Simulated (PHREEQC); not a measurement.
Dissolve 4.5 mmol/kgw FeCl3, 11 mmol/kgw CaCl2 and 0.71 mmol/kgw Na2SO4 at 20 °C. Closed to the air; pH follows from the charge balance.

Computed with PHREEQC (ion-association model, wateq4f.dat).

Problem. Give the saturation index SI = log(IAP/K) of Jarosite-Na (NaFe3(SO4)2(OH)6), Fe(OH)3(a) (Fe(OH)3), Hematite (Fe2O3), Gypsum (CaSO4:2H2O), Goethite (FeOOH), before anything precipitates. Which could form?

Solution. Jarosite-Na -0.69; Fe(OH)3(a) -0.43; Hematite +12.55; Gypsum -1.71; Goethite +5.28. Supersaturated: Hematite, Goethite. (pH 2.67.)

A positive SI says that a solid can form, not how fast.
